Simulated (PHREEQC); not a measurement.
Make-up at 25 °C: 0.28 mol/kgw SrCl2, 0.17 mol/kgw Na2SO4 and 0.002 mol/kgw NaCl. Closed to the air; pH follows from the charge balance.

All values are PHREEQC results (ion-association model, phreeqc.dat), not measurements.

Problem. The ionic strength comes out as 0.993 mol/kgw. What activity coefficients do Cl-, NaSO4-, Na+, SO4-2, Sr+2 get?

Solution. Cl- 0.61, NaSO4- 0.65, Na+ 0.73, SO4-2 0.15, Sr+2 0.24.

No solid was allowed to form. Examples of supersaturated solids here: Celestite. Others may be too. Ionic strength above about 0.7 mol/kgw puts this run outside the model's range.
